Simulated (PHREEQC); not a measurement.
# Sulfide liquor: an equilibrium model

Make-up at 25 °C: 0.02 mol NaHS, 0.024 mol HCl and 0.00061 mol ZnCl2 per kg of water. Closed to the air; pH follows from the charge balance.

Computed with PHREEQC (ion-association model, wateq4f.dat).

**Question.** Give the saturation index SI = log(IAP/K) of Halite (NaCl), Sphalerite (ZnS), ZnS(a) (ZnS), before anything precipitates. Which could form?

**Answer.** Halite -5.01; Sphalerite +2.13; ZnS(a) -0.44. Supersaturated: Sphalerite. (pH 2.34.)
